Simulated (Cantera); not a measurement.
Cantera with NASA thermochemical tables; ideal gases at 1 bar, condensed phases pure. Values are per mole of reaction as written; species without (g) are pure solids or liquids, kept so even where they would boil at 1 bar. VN, VO: taken at fixed stoichiometry.

Task: Between 798 and 1998 K, where is each reaction favourable under standard conditions?
- N₂O(g) + V₂O₅ = 2 NO(g) + 2 VO₂(g)
- V₂O₄ + 2 N(g) = 2 VN + 4 O(g)
- 3 O(g) + 2 VN = 2 VO + N₂O(g)

Result: 
- N₂O(g) + V₂O₅ = 2 NO(g) + 2 VO₂(g): ΔG° is 717 kJ at 798 K and 158 kJ at 1998 K; it stays positive (K < 1). ΔH° is 1023 kJ and ΔS° 433 J/K at 1998 K.
- V₂O₄ + 2 N(g) = 2 VN + 4 O(g): ΔG° is 811 kJ at 798 K and 498 kJ at 1998 K; it stays positive (K < 1). ΔH° is 900 kJ and ΔS° 201 J/K at 1998 K.
- 3 O(g) + 2 VN = 2 VO + N₂O(g): ΔG° is -886 kJ at 798 K and -572 kJ at 1998 K; it stays negative (K > 1). ΔH° is -1082 kJ and ΔS° -256 J/K at 1998 K.
